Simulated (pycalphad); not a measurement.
Effect of Si content in Cu-Si

Source of the numbers: pycalphad with the COST 507 light-alloy database (1999); pressure 1 atm. These are 1990s assessments: newer ones move some temperatures and phases. Amounts are mole fractions of atoms.

Problem. One of these alloys has its liquidus at 1391 K, its solidus at 1074 K, and holds CU19SI6_ETA 0.58, DIAMOND_A4 0.42 at 700 K. Which?
A) Cu-36.09Si (wt.%)
B) Cu-9.228Si (wt.%)
C) Cu-56.74Si (wt.%)

Solution. A, Cu-36.09Si (wt.%). The others: Cu-9.228Si (wt.%), liquidus 1092, solidus 1089; Cu-56.74Si (wt.%), liquidus 1528, solidus 1074

Database names, with the compositions (at.%) that they take in these runs: CU19SI6_ETA: Cu 76 Si 24. DIAMOND_A4 is diamond (Si).
